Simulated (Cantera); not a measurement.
Standard-state values (1 bar) from the NASA 1993 polynomials, evaluated with Cantera. Values are per mole of reaction as written; species without (g) are pure solids or liquids, kept so even where they would boil at 1 bar.

Ni3S2 + NiS2 = 4 NiS, with ΔH° = -3.8 kJ and ΔS° = 6.1 J/K at 300 K.

How far is the shortcut ΔG° ≈ ΔH°(300 K) − T·ΔS°(300 K) from the full temperature-dependent value at 450, 475, 500, 525, 550, 575, 600, 625, 650, 675 K?


```tsv
T (K)	shortcut (kJ)	full (kJ)	difference (kJ)	difference in log10 K
450	-6.5	-6.6	0.0	0.00
475	-6.7	-6.7	0.1	-0.01
500	-6.8	-6.9	0.1	-0.01
525	-7.0	-7.1	0.1	-0.01
550	-7.1	-7.3	0.1	-0.01
575	-7.3	-7.5	0.2	-0.02
600	-7.4	-7.6	0.2	-0.02
625	-7.6	-7.8	0.3	-0.02
650	-7.7	-8.0	0.3	-0.02
675	-7.9	-9.2	1.3	-0.10
```
The shortcut ignores the heat-capacity change of the reaction.
